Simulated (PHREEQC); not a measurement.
Part of a PHREEQC output (ion-association model, phreeqc.dat) (species under 1e-09 mol/kgw left out):

```
Initial solution 1.

-----------------------------Solution composition------------------------------

	Elements           Molality       Moles

	B                 2.500e-01   2.500e-01
	Cu(2)             3.400e-02   3.400e-02
	S(6)              3.400e-02   3.400e-02

----------------------------Description of solution----------------------------

                                       pH  =   4.252      Charge balance
                                       pe  =   4.000
    Specific Conductance (µS/cm,  70°C)  = 8088
                        Density (g/cm³)  =   0.98812
                               Volume (L)  =   1.03316
                        Activity of water  =   0.995
                 Ionic strength (mol/kgw)  =   7.724e-02
                       Mass of water (kg)  =   1.000e+00
                 Total alkalinity (eq/kg)  =  -1.372e-15
                       Temperature (°C)  =  70.00
                  Electrical balance (eq)  =  -1.284e-15
 Percent error, 100*(Cat-|An|)/(Cat+|An|)  =  -0.00
                               Iterations  =  11
                                  Total H  = 1.117629e+02
                                  Total O  = 5.639243e+01

----------------------------Distribution of species----------------------------

                                               Log       Log       Log    mole V
   Species          Molality    Activity  Molality  Activity     Gamma  cm³/mol

   H+              6.795e-05   5.597e-05    -4.168    -4.252    -0.084      0.00
   OH-             3.759e-09   2.872e-09    -8.425    -8.542    -0.117     -3.80
   H2O             5.551e+01   9.948e-01     1.744    -0.002     0.000     18.43
B             2.500e-01
   H3BO3           2.500e-01   2.545e-01    -0.602    -0.594     0.008     41.43
   H2BO3-          6.856e-06   5.341e-06    -5.164    -5.272    -0.108     (0)
Cu(2)         3.400e-02
   Cu+2            1.920e-02   7.686e-03    -1.717    -2.114    -0.398    -26.97
   CuSO4           1.459e-02   1.485e-02    -1.836    -1.828     0.008     16.49
   Cu2(OH)2+2      1.076e-04   3.963e-05    -3.968    -4.402    -0.434     (0)
   CuOH+           1.772e-06   1.366e-06    -5.752    -5.864    -0.113     (0)
   Cu(OH)2         4.984e-08   5.074e-08    -7.302    -7.295     0.008     (0)
S(6)          3.400e-02
   SO4-2           1.926e-02   7.222e-03    -1.715    -2.141    -0.426     17.05
   CuSO4           1.459e-02   1.485e-02    -1.836    -1.828     0.008     16.49
   HSO4-           1.560e-04   1.215e-04    -3.807    -3.915    -0.108     41.72

------------------------------Saturation indices-------------------------------

  Phase               SI** log IAP   log K(343 K,   1 atm)

  H2(g)           -16.69    -19.82   -3.14  H2
  H2O(g)           -0.52     -0.00    0.51  H2O
  O2(g)           -37.03    -40.12   -3.09  O2

**For a gas, SI = log10(fugacity). Fugacity = pressure * phi / 1 atm.
  For ideal gases, phi = 1.
```

What share of the S does its main species hold, and what mean charge does dissolved S carry?

SO4-2 holds 57 % of the S; over all its species the charge per S is -1.14.

No solid was allowed to form. Constants without temperature data keep their 25 °C values here. Rows of some solids may be left out of the saturation table. The pe isn't typed and stays at its default of 4, so the indices of metals, sulfur and redox gases mean little. Solids whose constants lack an enthalpy keep their 25 °C log K in the table.
